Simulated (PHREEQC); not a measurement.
3.4 g of hydrous ferric oxide (600 m²/g; 0.2 weak and 0.005 strong sites per Fe, Dzombak-Morel constants, diffuse double layer) in 1 kg of water with 0.3 mol/kgw of an inert sodium salt and 0.0003 mol/kgw CdCl2, at 25 °C; the pH is set by adding NaOH or the inert anion's acid. Oxygen is held at 0.21 atm. CO2 from the air is kept out. Precipitation was switched off in this run.

The series has 17 steps of pH, from 3 to 11.

Equilibrium calculation in PHREEQC: ion-association model, wateq4f.dat.

Task: Near which pH is half of the Cd sorbed, and on which side is more sorbed?

Result: Near pH 6.0, with more sorbed at higher pH.

The oxide is taken as insoluble; below pH 4 it would dissolve.
